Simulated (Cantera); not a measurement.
A Cantera script and what it prints.

```python
import numpy as np
import cantera as ct

gas_names = [...]  # 91 gases of nasa_gas.yaml made of C, Cl, H
cond_names = """
    C(gr) C6H6(L) C7H8(L) C8H18(L),n-octa
""".split()


# ... load() reads the species with a 1 bar reference pressure and builds the phases ...
atoms = {
    'CCl4': {'C': 1, 'CL': 4},
    'CH4': {'C': 1, 'H': 4},
    'H2': {'H': 2},
}
top_T = {'C(gr)': 4500}  # K; cautious upper limits of use, not melting points


# ... equilibrate(T, P, feed) seeds the gas with the atoms and calls Mixture.equilibrate('TP', solver="vcs", rtol=1e-11, max_steps=5000) ...
results = []
feed = {'CCl4': 1, 'CH4': 0.014, 'H2': 0.18}  # mol
T = 1948.15  # K
for P in [1, 5.2, 27, 140, 720, 3700, 19000, 100000]:
    mix = equilibrate(T, P, feed)
    results.append((T, P, feed, dict(zip(mix.species_names, mix.species_moles))))

top = {s: max(r[3][s] / sum(r[3][g] for g in gas_names) for r in results) for s in gas_names}
cols = sorted((s for s in top if top[s] > 1e-05), key=lambda s: -top[s])[:6]
seen = [c for c in cond_names if any(r[3].get(c, 0) > 1e-12 for r in results)]
print("log10 of partial pressures in bar; condensed amounts in mol")
print(f"{'P/Pa':>10s}" + "".join(f"{s[:9]:>10s}" for s in cols + seen))
for T, P, feed, n in results:
    ng = sum(n[g] for g in gas_names)
    print(f"{P:10.4g}" + "".join(f"{np.log10(max(n[s] / ng * P / 1e5, 1e-99)):10.3f}" for s in cols)
          + "".join(f"{n.get(c, 0):10.4g}" for c in seen))
```

It prints:

```
log10 of partial pressures in bar; condensed amounts in mol
      P/Pa        CL       CL2       HCL         H        H2     C2CL2     C(gr)
         1    -5.047    -9.653    -6.038    -7.009    -8.125   -12.984     1.014
       5.2    -4.332    -8.222    -5.278    -6.965    -8.036   -11.553     1.014
        27    -3.617    -6.792    -4.554    -6.955    -8.017   -10.123     1.014
       140    -2.903    -5.366    -3.836    -6.951    -8.009    -8.697     1.014
       720    -2.199    -3.957    -3.119    -6.938    -7.984    -7.288     1.014
      3700    -1.518    -2.595    -2.386    -6.886    -7.879    -5.926     1.014
   1.9e+04    -0.908    -1.375    -1.617    -6.727    -7.562    -4.706     1.013
     1e+05    -0.395    -0.350    -0.822    -6.445    -6.997    -3.681     1.013
```

Cantera equilibrium calculation (NASA polynomials, part measured and part estimated; ideal gas, pure solids and liquids).
